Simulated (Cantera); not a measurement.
# Thermodynamics of oxide etching and cleaning by halides, feed CuO + F₂ + O₂

Feed: 1 mol CuO, a varied amount of F₂, 0.63 mol O₂, equilibrated at 10000 Pa.

Equilibrium computed with Cantera from the NASA thermochemical tables; the gas is ideal and each condensed phase is pure. Candidate condensed phases: Cu, CuF₂, CuO, Cu₂O; 13 gas species. Mutual solubility and eutectic melting of coexisting phases are not modelled. Kinetics and transport are ignored.

Q: Map the stable condensed phases over T = 800, 900, 1000, 1100, 1200, 1300, 1400, 1500, 1600, 1700, 1800, 1900 K and n(F₂) in mol = 0.93, 1.2, 1.5, 1.9, 2.4, 3, 3.7, 4.7.

A: 
```
T in K \ n(F₂) in mol
         0.93  1.2  1.5  1.9  2.4    3  3.7  4.7
   1900     A    A    A    A    A    A    A    A
   1800     A    A    A    A    A    A    A    A
   1700     A    A    A    A    A    A    A    A
   1600     A    A    A    A    A    A    A    A
   1500     A    A    A    A    A    A    A    A
   1400     B    C    C    C    C    C    A    A
   1300     B    C    C    C    C    C    C    C
   1200     D    C    C    C    C    C    C    C
   1100     D    C    C    C    C    C    C    C
   1000     D    C    C    C    C    C    C    C
    900     D    C    C    C    C    C    C    C
    800     D    C    C    C    C    C    C    C
```
A: gas only; B: CuF₂ + Cu₂O; C: CuF₂; D: CuF₂ + CuO.
